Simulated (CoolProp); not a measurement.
The fluid at 293.15 K and 0.863 MPa flows at 2.3 m/s in a round tube of 10 mm bore and 45 µm roughness, fully developed (64/Re and Nu = 3.66 if laminar; Colebrook and Gnielinski if turbulent). The same conditions are run with several fluids, on thermodynamics alone (safety and materials aside).

Model: reference Helmholtz-energy equation of state of each fluid (R152A: Outcalt 1996; isobutane: Bücker 2006; toluene: Lemmon 2006; R1234ze(E): Thol 2016; R124: de Vries 1995), in CoolProp.

Question: Rank R152A, isobutane, toluene, R1234ze(E), R124 by Reynolds number, highest first.

Answer: R1234ze(E) (135000), R152A (122000), R124 (119000), isobutane (79800), toluene (33800)

| fluid | Darcy friction factor | pressure drop (Pa/m) | heat-transfer coefficient (W/(m² K)) | mass flow (kg/h) |
|---|---|---|---|---|
| R152A | 0.0303 | 7310 | 7660 | 594 |
| isobutane | 0.0307 | 4530 | 5140 | 363 |
| toluene | 0.0322 | 7380 | 3980 | 564 |
| R1234ze(E) | 0.0302 | 9430 | 6760 | 768 |
| R124 | 0.0303 | 11000 | 5930 | 894 |

Transport values come from each fluid's own correlations; those of R152A, R1234ze(E), R124 are estimates that may be off by 10 % or more.
